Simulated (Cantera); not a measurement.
Standard-state values (1 bar) from the NASA 1993 polynomials, evaluated with Cantera. Values are per mole of reaction as written; species without (g) are pure solids or liquids, kept so even where they would boil at 1 bar. NbO: taken at fixed stoichiometry.

Between 425 and 825 K, where is each reaction favourable under standard conditions?
- 3 H₂(g) + 2 Nb₂O₅ → 4 NbO + 6 OH(g)


- 3 H₂(g) + 2 Nb₂O₅ → 4 NbO + 6 OH(g): ΔG° is 2093 kJ at 425 K and 1854 kJ at 825 K; it stays positive (K < 1). ΔH° is 2337 kJ and ΔS° 586 J/K at 825 K.
